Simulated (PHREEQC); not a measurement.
Part of a PHREEQC output (ion-association model, wateq4f.dat) (species under 1e-09 mol/kgw left out):

```
Initial solution 1.

-----------------------------Solution composition------------------------------

	Elements           Molality       Moles

	Al                2.300e-04   2.300e-04
	Cl                1.270e-03   1.270e-03
	F                 1.200e-03   1.200e-03
	Mg                2.900e-04   2.900e-04

----------------------------Description of solution----------------------------

                                       pH  =   3.066      Charge balance
                                       pe  =   4.000
                        Activity of water  =   1.000
                 Ionic strength (mol/kgw)  =   1.818e-03
                       Mass of water (kg)  =   1.000e+00
                 Total alkalinity (eq/kg)  =  -1.200e-03
                       Temperature (°C)  =  25.00
                  Electrical balance (eq)  =   1.629e-15
 Percent error, 100*(Cat-|An|)/(Cat+|An|)  =   0.00
                               Iterations  =  12
                                  Total H  = 1.110136e+02
                                  Total O  = 5.550622e+01

----------------------------Distribution of species----------------------------

                                               Log       Log       Log    mole V
   Species          Molality    Activity  Molality  Activity     Gamma  cm³/mol

   H+              8.979e-04   8.588e-04    -3.047    -3.066    -0.019      0.00
   H2O             5.551e+01   9.999e-01     1.744    -0.000     0.000     18.07
Al            2.300e-04
   AlF3            1.579e-04   1.579e-04    -3.802    -3.802     0.000     (0)
   AlF2+           5.615e-05   5.359e-05    -4.251    -4.271    -0.020     (0)
   AlF4-           1.543e-05   1.472e-05    -4.812    -4.832    -0.020     (0)
   AlF+2           5.503e-07   4.568e-07    -6.259    -6.340    -0.081     (0)
Cl            1.270e-03
   Cl-             1.270e-03   1.211e-03    -2.896    -2.917    -0.021     (0)
F             1.200e-03
   HF              3.014e-04   3.015e-04    -3.521    -3.521     0.000     (0)
   F-              2.455e-04   2.341e-04    -3.610    -3.631    -0.021     (0)
   AlF3            1.579e-04   1.579e-04    -3.802    -3.802     0.000     (0)
   AlF2+           5.615e-05   5.359e-05    -4.251    -4.271    -0.020     (0)
   AlF4-           1.543e-05   1.472e-05    -4.812    -4.832    -0.020     (0)
   MgF+            3.855e-06   3.678e-06    -5.414    -5.434    -0.020     (0)
   AlF+2           5.503e-07   4.568e-07    -6.259    -6.340    -0.081     (0)
   HF2-            2.841e-07   2.708e-07    -6.547    -6.567    -0.021     (0)
   H2F2            2.368e-07   2.369e-07    -6.626    -6.625     0.000     (0)
Mg            2.900e-04
   Mg+2            2.861e-04   2.378e-04    -3.543    -3.624    -0.080     (0)
   MgF+            3.855e-06   3.678e-06    -5.414    -5.434    -0.020     (0)

------------------------------Saturation indices-------------------------------

  Phase               SI** log IAP   log K(298 K,   1 atm)

  Al(OH)3(a)      -11.31     -0.51   10.80  Al(OH)3
  Boehmite         -9.10     -0.51    8.58  AlOOH
  Brucite         -14.33      2.51   16.84  Mg(OH)2
  Diaspore         -7.39     -0.51    6.88  AlOOH
  Gibbsite         -8.62     -0.51    8.11  Al(OH)3
  H2(g)           -14.13    -17.28   -3.15  H2
  H2O(g)           -1.51     -0.00    1.51  H2O
  O2(g)           -54.92    -57.82   -2.89  O2

**For a gas, SI = log10(fugacity). Fugacity = pressure * phi / 1 atm.
  For ideal gases, phi = 1.
```

Task: What share of the Al does its main species hold, and what mean charge does dissolved Al carry?

Result: AlF3 holds 69 % of the Al; over all its species the charge per Al is 0.18.

This is a speciation only: nothing precipitates in the calculation. Fluoro complexes past AlF4- and FeF3 are missing from the database. Rows of some solids may be left out of the saturation table. The pe isn't typed and stays at its default of 4, so the indices of metals, sulfur and redox gases mean little.
